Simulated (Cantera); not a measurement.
Mixture: C2H4 : O2 : N2 = 1 : 4.62 : 17.4 (molar parts), at 750 Torr, adiabatic and at constant pressure. Ignition delay is the time to a rise of 400 K.

Computed with Cantera and GRI-Mech 3.0 (53 species, 325 reactions). GRI-Mech 3.0 was tuned for natural gas; its chemistry of ethylene as a main component is partial and can be far from experiment.

Task: At T0 = 1498 K, what is the delay, and which 6 reactions control it most (d ln τ / d ln k, from doubling and halving each rate constant)?

Result: The delay is 38.2 µs.
```tsv
reaction	d ln τ / d ln k	faster rate
C2H4 + O <=> CH2CHO + H	-0.48	shortens it
C2H3 + O2 <=> CH2CHO + O	-0.47	shortens it
H + O2 <=> O + OH	-0.41	shortens it
C2H4 + O <=> CH3 + HCO	0.37	lengthens it
C2H3 + O2 <=> CH2O + HCO	0.32	lengthens it
C2H4 + OH <=> C2H3 + H2O	-0.21	shortens it
```
